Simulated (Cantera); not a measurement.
An isothermal, constant-pressure homogeneous reactor starts with 1.14 % C2H6, 3.71 % O2, 95.1 % N2, at 950 K and 6.02 atm.

Cantera simulation using GRI-Mech 3.0 (53 species, 325 reactions); the numbers are that mechanism's predictions, not measurements. Below about 1000 K GRI-Mech 3.0 lacks low-temperature oxidation paths. The temperature is held fixed by assumption; the heat of reaction is taken as removed at once.

Problem. Predict: x(O2) at 30.0 s; x(H2) at 30.0 s; x(H) at 30.0 s.

Solution. 
```json
{
  "x(O2) at 30.0 s": "1.01e-6 (gas-phase equilibrium <1e-12)",
  "x(H2) at 30.0 s": "0.000540 (gas-phase equilibrium 0.00406)",
  "x(H) at 30.0 s": "4.23e-9 (gas-phase equilibrium 1.45e-11)"
}
```
